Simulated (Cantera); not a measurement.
## Reactions in the system N-O-V

Cantera with NASA thermochemical tables; ideal gases at 1 bar, condensed phases pure. Values are per mole of reaction as written; species without (g) are pure solids or liquids, kept so even where they would boil at 1 bar. VN, VO: taken at fixed stoichiometry.

3 O(g) + 2 VN → V2O3 + N2(g)

```json
[
 {"T (K)": "875", "ΔH° (kJ)": "-1533.6", "ΔS° (J/K)": "-271.5", "ΔG° (kJ)": "-1296.1", "log10 K": "77.37"},
 {"T (K)": "975", "ΔH° (kJ)": "-1533.6", "ΔS° (J/K)": "-271.5", "ΔG° (kJ)": "-1268.9", "log10 K": "67.98"},
 {"T (K)": "1075", "ΔH° (kJ)": "-1533.6", "ΔS° (J/K)": "-271.5", "ΔG° (kJ)": "-1241.8", "log10 K": "60.34"},
 {"T (K)": "1175", "ΔH° (kJ)": "-1533.4", "ΔS° (J/K)": "-271.3", "ΔG° (kJ)": "-1214.6", "log10 K": "53.99"},
 {"T (K)": "1275", "ΔH° (kJ)": "-1533.0", "ΔS° (J/K)": "-271.0", "ΔG° (kJ)": "-1187.5", "log10 K": "48.65"},
 {"T (K)": "1375", "ΔH° (kJ)": "-1532.6", "ΔS° (J/K)": "-270.7", "ΔG° (kJ)": "-1160.4", "log10 K": "44.08"},
 {"T (K)": "1475", "ΔH° (kJ)": "-1532.0", "ΔS° (J/K)": "-270.3", "ΔG° (kJ)": "-1133.4", "log10 K": "40.14"},
 {"T (K)": "1575", "ΔH° (kJ)": "-1531.3", "ΔS° (J/K)": "-269.8", "ΔG° (kJ)": "-1106.4", "log10 K": "36.69"},
 {"T (K)": "1675", "ΔH° (kJ)": "-1530.4", "ΔS° (J/K)": "-269.2", "ΔG° (kJ)": "-1079.4", "log10 K": "33.66"},
 {"T (K)": "1775", "ΔH° (kJ)": "-1529.3", "ΔS° (J/K)": "-268.6", "ΔG° (kJ)": "-1052.5", "log10 K": "30.97"}
]
```

O2(g) + 2 VO → 2 VO2(g)

```
T (K)  ΔH° (kJ)  ΔS° (J/K)  ΔG° (kJ)  log10 K
-----  --------  ---------  --------  -------
875       377.8      209.6     194.4   -11.60
975       373.5      205.0     173.7    -9.30
1075      369.0      200.6     153.4    -7.45
1175      364.2      196.3     133.5    -5.94
1275      359.1      192.1     114.1    -4.68
1375      353.7      188.1      95.1    -3.61
1475      348.0      184.1      76.5    -2.71
1575      342.0      180.1      58.3    -1.93
1675      335.7      176.3      40.5    -1.26
1775      329.1      172.4      23.0    -0.68
```

2 O3(g) + 6 VO → 3 V2O4

```
T (K)  ΔH° (kJ)  ΔS° (J/K)  ΔG° (kJ)  log10 K
-----  --------  ---------  --------  -------
875     -1936.7     -303.1   -1671.5    99.78
975     -1935.7     -302.0   -1641.2    87.92
1075    -1935.0     -301.3   -1611.0    78.28
1175    -1934.5     -300.9   -1580.9    70.28
1275    -1934.4     -300.8   -1550.8    63.53
1375    -1934.8     -301.1   -1520.8    57.77
1475    -1935.6     -301.7   -1490.6    52.79
1575    -1937.1     -302.7   -1460.4    48.43
1675    -1939.2     -304.0   -1430.1    44.60
1775    -1942.0     -305.6   -1399.6    41.19
```
